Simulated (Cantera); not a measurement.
Reactions in the system Cl-Cs-H-O

Source: NASA polynomial tables (part measured, part estimated), evaluated in Cantera. Values are per mole of reaction as written; species without (g) are pure solids or liquids, kept so even where they would boil at 1 bar.

2 HCl(g) + 2 CsOH = 2 CsCl + O₂(g) + 4 H(g)

```csv
T (K),ΔH° (kJ),ΔS° (J/K),ΔG° (kJ),log10 K,condensed phases
523,992.6,272.2,850.3,-84.92,"CsOH(s), CsCl(s)"
598,983.9,257.4,830.0,-72.50,"CsOH(l), CsCl(s)"
673,984.9,258.9,810.6,-62.91,"CsOH(l), CsCl(s)"
748,993.6,270.8,791.1,-55.24,"CsOH(l), CsCl(s)"
823,995.1,272.7,770.7,-48.91,"CsOH(l), CsCl(s)"
898,996.7,274.5,750.2,-43.64,"CsOH(l), CsCl(s)"
973,1031.4,312.3,727.6,-39.06,"CsOH(l), CsCl(l)"
```
